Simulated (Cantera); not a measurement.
What does this Cantera script print?

```python
import numpy as np
import cantera as ct

gas = ct.Solution("gri30.yaml")
gas.TPX = 1600, 100000, {'C2H4': 0.0046, 'O2': 0.00024, 'N2': 1}
reactor = ct.IdealGasConstPressureReactor(gas, energy="off", clone=False)
net = ct.ReactorNet([reactor])
net.rtol, net.atol = 1e-08, 1e-18
show = ['C2H4', 'O2', 'N2O', 'CH2O', 'OH', 'NO2', 'O']
times = np.geomspace(0.0007, 100, 10)

steps = ct.SolutionArray(gas, extra=["t"])
rows = []
print(f"{'t/s':>10s}{'T/K':>9s}{'P/Pa':>11s}" + "".join(f"{s:>11s}" for s in show))
for t in times:
    while net.time < t:
        t_next = net.step()
        steps.append(gas.state, t=t_next)
    rows.append([np.interp(t, steps.t, y) for y in (steps.T, steps.P, *steps(*show).X.T)])
    print(f"{t:10.3e}{rows[-1][0]:9.1f}{rows[-1][1]:11.4g}" + "".join(f"{x:11.3e}" for x in rows[-1][2:]))
rate = np.gradient(steps.T, steps.t)
print("integrator steps:", len(steps.t))
if steps.T.max() > steps.T[0] + 200:
    print(f"time of steepest temperature rise: {steps.t[rate.argmax()]:.4e} s")
gas.TPX = 1600, 100000, {'C2H4': 0.0046, 'O2': 0.00024, 'N2': 1}
gas.equilibrate("TP")
print(f"equilibrium (TP): T = {gas.T:.1f} K  " + "  ".join(f"{s} {gas[s].X[0]:.3e}" for s in show))
```

It prints:

```
       t/s      T/K       P/Pa       C2H4         O2        N2O       CH2O         OH        NO2          O
 7.000e-04   1600.0      1e+05  4.359e-03  2.373e-04  1.121e-11  1.573e-07  2.514e-08  8.946e-15  1.022e-08
 2.617e-03   1600.0      1e+05  1.222e-03  1.424e-04  4.361e-10  4.669e-07  2.917e-07  5.055e-12  5.742e-08
 9.787e-03   1600.0      1e+05  5.492e-06  2.114e-05  5.267e-10  1.671e-08  4.060e-08  1.391e-12  2.441e-09
 3.659e-02   1600.0      1e+05  2.397e-06  3.895e-06  8.737e-11  2.539e-09  1.012e-08  4.629e-13  1.413e-10
 1.368e-01   1600.0      1e+05  2.229e-06  1.917e-07  2.444e-11  6.473e-10  6.449e-09  2.558e-14  5.126e-12
 5.116e-01   1600.0      1e+05  2.218e-06  8.788e-12  2.000e-11  5.054e-10  6.025e-09  6.554e-16  3.719e-13
 1.913e+00   1600.0      1e+05  2.212e-06  4.945e-15  1.206e-11  3.549e-10  5.028e-09  2.692e-16  3.086e-13
 7.153e+00   1600.0      1e+05  2.224e-06  1.263e-15  3.743e-12  1.245e-10  2.556e-09  3.108e-17  1.557e-13
 2.674e+01   1600.0      1e+05  2.255e-06  1.178e-17  8.126e-13  5.540e-12  2.466e-10  4.808e-19  1.488e-14
 1.000e+02   1600.0      1e+05  2.271e-06  1.317e-23  8.422e-16  9.759e-13  1.824e-13  3.103e-25  2.191e-17
integrator steps: 1686
equilibrium (TP): T = 1600.0 K  C2H4 1.240e-07  O2 4.216e-27  N2O 2.058e-20  CH2O 9.778e-13  OH 1.442e-15  NO2 1.754e-31  O 9.476e-19
```

Cantera simulation using GRI-Mech 3.0 (53 species, 325 reactions); the numbers are that mechanism's predictions, not measurements. GRI-Mech 3.0 was tuned for natural gas; its chemistry of ethylene as a main component is partial and can be far from experiment. GRI-Mech 3.0 stops at C3 and has no aromatics, soot or wall deposition, so with more carbon than oxygen in the feed, carbon stays in small species such as C2H2 where larger ones or solid carbon would form.
